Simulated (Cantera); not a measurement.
Input: 1 mol SF6, 0.23 mol H2, 0.059 mol O2, held at 3100 K and 19.0 Pa.

Cantera equilibrium calculation (NASA polynomials, part measured and part estimated; ideal gas, pure solids and liquids). Candidate condensed phases: H2O, H2SO4, S; 43 gas species. Kinetics and transport are ignored.

Base state: F 0.788, S 0.134, H 0.0427, HF 0.0192, O 0.0157, SO 0.000136, S2 3.04e-5, SF 1.87e-5 (mole fractions); condensed: gas only.

What changes in the equilibrium state with this change: temperature from 3100 K to 1100 K?


```
species    before    after
-------  --------  -------
SF6         <1e-9    0.555
HF         0.0192    0.310
SF4         <1e-9   0.0755
F           0.788   0.0161
S           0.134    <1e-9
H          0.0427    <1e-9
SO2F2       <1e-9   0.0358
O          0.0157    <1e-9
SOF2        <1e-9  0.00784
SO       0.000136    <1e-9
SF3         <1e-9  8.98e-5
```
The tables' values for SOF2, SF3, SF5 are old estimates; treat these amounts as uncertain.

What changes in the equilibrium state with this change: SF6 replaced by HI?


```json
[
 {"species": "H", "before": "0.0427", "after": "0.564"},
 {"species": "I", "before": "0", "after": "0.388"},
 {"species": "O", "before": "0.0157", "after": "0.0456"},
 {"species": "F", "before": "0.788", "after": "0"},
 {"species": "S", "before": "0.134", "after": "0"},
 {"species": "HF", "before": "0.0192", "after": "0"},
 {"species": "SO", "before": "0.000136", "after": "0"},
 {"species": "S2", "before": "3.04e-5", "after": "0"},
 {"species": "SF", "before": "1.87e-5", "after": "0"}
]
```
Further candidate phases: I2.
